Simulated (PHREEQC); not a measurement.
Part of a PHREEQC output (ion-association model, phreeqc.dat) (species under 1e-09 mol/kgw left out):

```
Initial solution 1.

-----------------------------Solution composition------------------------------

	Elements           Molality       Moles

	B                 1.400e-04   1.400e-04
	N(-3)             2.900e-03   2.900e-03

----------------------------Description of solution----------------------------

                                       pH  =  10.204      Charge balance
                                       pe  =   4.000
    Specific Conductance (µS/cm,  25°C)  = 53
                        Density (g/cm³)  =   0.99704
                               Volume (L)  =   1.00303
                        Activity of water  =   1.000
                 Ionic strength (mol/kgw)  =   2.917e-04
                       Mass of water (kg)  =   1.000e+00
                 Total alkalinity (eq/kg)  =   2.900e-03
                       Temperature (°C)  =  25.00
                  Electrical balance (eq)  =  -4.844e-16
 Percent error, 100*(Cat-|An|)/(Cat+|An|)  =  -0.00
                               Iterations  =   7
                                  Total H  = 1.110219e+02
                                  Total O  = 5.550680e+01

----------------------------Distribution of species----------------------------

                                               Log       Log       Log    mole V
   Species          Molality    Activity  Molality  Activity     Gamma  cm³/mol

   OH-             1.652e-04   1.620e-04    -3.782    -3.791    -0.009     -4.12
   H2O             5.551e+01   9.999e-01     1.744    -0.000     0.000     18.07
B             1.400e-04
   H2BO3-          1.265e-04   1.241e-04    -3.898    -3.906    -0.009     (0)
   H3BO3           1.347e-05   1.347e-05    -4.871    -4.871     0.000     39.23
N(-3)         2.900e-03
   NH3             2.608e-03   2.608e-03    -2.584    -2.584     0.000     24.42
   NH4+            2.917e-04   2.860e-04    -3.535    -3.544    -0.009     17.95

------------------------------Saturation indices-------------------------------

  Phase               SI** log IAP   log K(298 K,   1 atm)

  H2(g)           -28.46    -31.56   -3.10  H2
  H2O(g)           -1.50     -0.00    1.50  H2O
  NH3(g)           -4.38     -2.58    1.80  NH3
  O2(g)           -26.37    -29.26   -2.89  O2

**For a gas, SI = log10(fugacity). Fugacity = pressure * phi / 1 atm.
  For ideal gases, phi = 1.
```

Question: What share of the B does its main species hold, and what mean charge does dissolved B carry?

Answer: H2BO3- holds 90 % of the B; over all its species the charge per B is -0.90.

No solid was allowed to form. Rows of some solids may be left out of the saturation table. The pe isn't typed and stays at its default of 4, so the indices of metals, sulfur and redox gases mean little. The printed conductance leaves out ions that have no diffusion coefficient in the database.
